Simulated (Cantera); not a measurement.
## Reactions in the system Cs-H-O

Standard-state values (1 bar) from the NASA 1993 polynomials, evaluated with Cantera. Values are per mole of reaction as written; species without (g) are pure solids or liquids, kept so even where they would boil at 1 bar.

H₂O(g) + O(g) + 2 Cs(g) = 2 CsOH

```tsv
T (K)	ΔH° (kJ)	ΔS° (J/K)	ΔG° (kJ)	log10 K	condensed phases
300	-993.7	-503.4	-842.7	146.73	CsOH(s)
1075	-923.4	-382.3	-512.4	24.90	CsOH(l)
1100	-921.9	-380.9	-502.9	23.88	CsOH(l)
1125	-920.5	-379.6	-493.4	22.91	CsOH(l)
1150	-919.0	-378.3	-483.9	21.98	CsOH(l)
1175	-917.6	-377.1	-474.5	21.09	CsOH(l)
1200	-916.1	-375.9	-465.1	20.24	CsOH(l)
1225	-914.7	-374.7	-455.7	19.43	CsOH(l)
1250	-913.3	-373.6	-446.3	18.65	CsOH(l)
1275	-911.9	-372.4	-437.0	17.90	CsOH(l)
```
